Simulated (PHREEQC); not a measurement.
Part of a PHREEQC output (ion-association model, wateq4f.dat) (species under 1e-09 mol/kgw left out):

```
Initial solution 1.

-----------------------------Solution composition------------------------------

	Elements           Molality       Moles

	Al                1.300e-03   1.300e-03
	Cl                1.220e-01   1.220e-01
	Mn(2)             6.100e-02   6.100e-02
	N(5)              3.900e-03   3.900e-03

----------------------------Description of solution----------------------------

                                       pH  =   4.170      Charge balance
                                       pe  =   4.000
                        Activity of water  =   0.997
                 Ionic strength (mol/kgw)  =   1.739e-01
                       Mass of water (kg)  =   1.000e+00
                 Total alkalinity (eq/kg)  =   8.316e-14
                       Temperature (°C)  =  25.00
                  Electrical balance (eq)  =   8.802e-13
 Percent error, 100*(Cat-|An|)/(Cat+|An|)  =   0.00
                               Iterations  =  10
                                  Total H  = 1.110126e+02
                                  Total O  = 5.551800e+01

----------------------------Distribution of species----------------------------

                                               Log       Log       Log    mole V
   Species          Molality    Activity  Molality  Activity     Gamma  cm³/mol

   H+              8.417e-05   6.759e-05    -4.075    -4.170    -0.095      0.00
   H2O             5.551e+01   9.969e-01     1.744    -0.001     0.000     18.07
Al            1.300e-03
   Al+3            1.220e-03   1.694e-04    -2.914    -3.771    -0.857     (0)
   AlOH+2          7.653e-05   2.482e-05    -4.116    -4.605    -0.489     (0)
   Al(OH)2+        3.802e-06   2.869e-06    -5.420    -5.542    -0.122     (0)
   Al(OH)3         5.991e-09   6.236e-09    -8.222    -8.205     0.017     (0)
Cl            1.220e-01
   Cl-             1.135e-01   8.202e-02    -0.945    -1.086    -0.141     (0)
   MnCl+           8.042e-03   6.014e-03    -2.095    -2.221    -0.126     (0)
   MnCl2           2.069e-04   2.153e-04    -3.684    -3.667     0.017     (0)
   MnCl3-          6.505e-06   4.864e-06    -5.187    -5.313    -0.126     (0)
Mn(2)         6.100e-02
   Mn+2            5.274e-02   1.800e-02    -1.278    -1.745    -0.467     (0)
   MnCl+           8.042e-03   6.014e-03    -2.095    -2.221    -0.126     (0)
   MnCl2           2.069e-04   2.153e-04    -3.684    -3.667     0.017     (0)
   MnCl3-          6.505e-06   4.864e-06    -5.187    -5.313    -0.126     (0)
   Mn(NO3)2        5.227e-07   5.440e-07    -6.282    -6.264     0.017     (0)
   MnOH+           9.125e-09   6.823e-09    -8.040    -8.166    -0.126     (0)
N(5)          3.900e-03
   NO3-            3.899e-03   2.756e-03    -2.409    -2.560    -0.151     (0)
   Mn(NO3)2        5.227e-07   5.440e-07    -6.282    -6.264     0.017     (0)

------------------------------Saturation indices-------------------------------

  Phase               SI** log IAP   log K(298 K,   1 atm)

  Al(OH)3(a)       -2.06      8.74   10.80  Al(OH)3
  Birnessite      -20.67     22.93   43.60  MnO2
  Boehmite          0.15      8.74    8.58  AlOOH
  Diaspore          1.86      8.74    6.88  AlOOH
  Gibbsite          0.63      8.74    8.11  Al(OH)3
  H2(g)           -16.34    -19.49   -3.15  H2
  H2O(g)           -1.51     -0.00    1.51  H2O
  Hausmannite     -24.91     36.12   61.03  Mn3O4
  Manganite       -10.58     14.76   25.34  MnOOH
  MnCl2:4H2O       -6.63     -3.92    2.71  MnCl2:4H2O
  Nsutite         -19.63     22.93   42.56  MnO2
  O2(g)           -50.51    -53.40   -2.89  O2
  Pyrochroite      -8.61      6.59   15.20  Mn(OH)2
  Pyrolusite      -18.45     22.93   41.38  MnO2

**For a gas, SI = log10(fugacity). Fugacity = pressure * phi / 1 atm.
  For ideal gases, phi = 1.
```

### Question
What share of the Al does its main species hold, and what mean charge does dissolved Al carry?

### Answer
Al+3 holds 94 % of the Al; over all its species the charge per Al is 2.94.

No solid was allowed to form. Saturation is exceeded, for instance for Gibbsite (slow to form), Boehmite (slow to form); the values hold only as long as no solid forms. Rows of some solids may be left out of the saturation table. The pe isn't typed and stays at its default of 4, so the indices of metals, sulfur and redox gases mean little.
